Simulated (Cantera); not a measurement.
A perfectly stirred reactor is fed with C₂H₄ : O₂ : N₂ = 0.013 : 0.02 : 0.41 (molar parts), equivalence ratio 1.9, at 1.00 bar; it is held at 1425 K, and followed from long to short residence time.

Detailed kinetics in Cantera: GRI-Mech 3.0 (53 species, 325 reactions). GRI-Mech 3.0 was tuned for natural gas; its chemistry of ethylene as a main component is partial and can be far from experiment. The temperature is held fixed by assumption; the heat of reaction is taken as removed at once.

One state of this run: x C₂H₄ = 0.00195; x O₂ = 0.00476; x CH₄ = 0.00141; x N₂O = 5.35e-9; x C₂H₂ = 0.00405. x: mole fraction; the columns are a selection and need not sum to one.

Problem. Which value of τ (s) does it belong to?
(A) 0.12
(B) 0.0013
(C) 2.5
(D) 0.0059

Solution. D, 0.0059
